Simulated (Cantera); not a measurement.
# Reactions in the system Cr-H-N-O

Cantera with NASA thermochemical tables; ideal gases at 1 bar, condensed phases pure. Values are per mole of reaction as written; species without (g) are pure solids or liquids, kept so even where they would boil at 1 bar.

4 CrO₃(g) + 8 NH₃(g) → 12 H₂O(g) + 2 Cr₂N + 3 N₂(g)

```csv
T (K),ΔH° (kJ),ΔS° (J/K),ΔG° (kJ),log10 K
300,-1613.7,364.4,-1723.0,300.00
798,-1589.0,421.3,-1925.2,126.01
948,-1587.3,423.3,-1988.5,109.57
1098,-1585.7,424.8,-2052.1,97.62
1248,-1583.5,426.7,-2116.0,88.56
1398,-1580.2,429.2,-2180.2,81.46
1548,-1575.9,432.1,-2244.8,75.74
```

3 O₂(g) + 4 CrN → 4 N(g) + 2 Cr₂O₃

```
T (K)  ΔH° (kJ)  ΔS° (J/K)  ΔG° (kJ)  log10 K
-----  --------  ---------  --------  -------
300        89.8        8.7      87.1   -15.17
798       102.5       33.9      75.4    -4.94
948       105.8       37.8      70.0    -3.86
1098      108.8       40.7      64.1    -3.05
1248      111.5       43.0      57.8    -2.42
1398      113.9       44.8      51.2    -1.91
1548      115.9       46.2      44.4    -1.50
```

Cr₂O₃ + 8 N(g) → 2 CrN + 3 N₂O(g)

| T (K) | ΔH° (kJ) | ΔS° (J/K) | ΔG° (kJ) | log10 K |
|---|---|---|---|---|
| 300 | -2636.2 | -572.2 | -2464.6 | 429.12 |
| 798 | -2658.5 | -618.8 | -2164.7 | 141.69 |
| 948 | -2662.5 | -623.4 | -2071.5 | 114.14 |
| 1098 | -2665.7 | -626.5 | -1977.8 | 94.09 |
| 1248 | -2668.2 | -628.6 | -1883.6 | 78.84 |
| 1398 | -2670.1 | -630.1 | -1789.2 | 66.85 |
| 1548 | -2671.6 | -631.1 | -1694.6 | 57.18 |
